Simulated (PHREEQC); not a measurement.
**Phosphoric acid bath**

Solution (25 °C): 0.052 mol/kgw NaH2PO4 and 0.019 mol/kgw HNO3. It is in equilibrium with CO2 at log p = -1 (atm). Otherwise closed; pH follows from the charge balance.

Computed with PHREEQC (ion-association model, phreeqc.dat).

Each row changes one thing in this solution. No solid was allowed to form.

```json
[
 {"case": "as made", "pH": "2.47", "ionic strength (mol/kgw)": "0.0560", "HCO3- (mol/kgw)": "5.41e-7", "(CO2)2 (mol/kgw)": "2.10e-7"},
 {"case": "NaH2PO4 left out", "pH": "1.77", "ionic strength (mol/kgw)": "0.0190", "HCO3- (mol/kgw)": "1.02e-7", "(CO2)2 (mol/kgw)": "2.11e-7"},
 {"case": "NaH2PO4 from 0.052 to 0.0572 mol/kgw", "pH": "2.51", "ionic strength (mol/kgw)": "0.0609", "HCO3- (mol/kgw)": "5.97e-7", "(CO2)2 (mol/kgw)": "2.09e-7"},
 {"case": "0.0027 mol/kgw HF added", "pH": "2.45", "ionic strength (mol/kgw)": "0.0561", "HCO3- (mol/kgw)": "5.22e-7", "(CO2)2 (mol/kgw)": "2.10e-7"},
 {"case": "NaH2PO4 from 0.052 to 0.52 mol/kgw", "pH": "3.38", "ionic strength (mol/kgw)": "0.521", "HCO3- (mol/kgw)": "5.18e-6", "(CO2)2 (mol/kgw)": "1.88e-7"},
 {"case": "temperature from 25 to 15 °C", "pH": "2.43", "ionic strength (mol/kgw)": "0.0563", "HCO3- (mol/kgw)": "5.68e-7", "(CO2)2 (mol/kgw)": "2.65e-7"},
 {"case": "HNO3 from 0.019 to 0.0038 mol/kgw", "pH": "3.27", "ionic strength (mol/kgw)": "0.0527", "HCO3- (mol/kgw)": "3.37e-6", "(CO2)2 (mol/kgw)": "2.10e-7"},
 {"case": "0.04 mol/kgw NaHCO3 added", "pH": "6.47", "ionic strength (mol/kgw)": "0.105", "HCO3- (mol/kgw)": "0.00564", "(CO2)2 (mol/kgw)": "2.07e-7"},
 {"case": "diluted 100-fold with water", "pH": "3.74", "ionic strength (mol/kgw)": "0.000706", "HCO3- (mol/kgw)": "8.63e-6", "(CO2)2 (mol/kgw)": "2.12e-7"}
]
```

Complexes and solids missing from the database can't appear.
